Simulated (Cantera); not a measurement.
Mixture: 10.2 % C2H4, 21.9 % O2, 67.9 % N2, at 1.01 bar, adiabatic and at constant volume. Ignition delay is the time to a rise of 400 K.

Computed with Cantera and GRI-Mech 3.0 (53 species, 325 reactions). GRI-Mech 3.0 was tuned for natural gas; its chemistry of ethylene as a main component is partial and can be far from experiment.

Predict: delay at 1298 K; delay at 1373 K; delay at 1448 K; delay at 1523 K; delay at 1598 K; delay at 1673 K; apparent activation energy between 1523 and 1673 K.


```
Property                                                Value
--------------------------------------------------  ---------
delay at 1298 K                                       93.7 µs
delay at 1373 K                                       49.8 µs
delay at 1448 K                                       31.9 µs
delay at 1523 K                                       22.4 µs
delay at 1598 K                                       16.7 µs
delay at 1673 K                                       13.0 µs
apparent activation energy between 1523 and 1673 K  77 kJ/mol
```
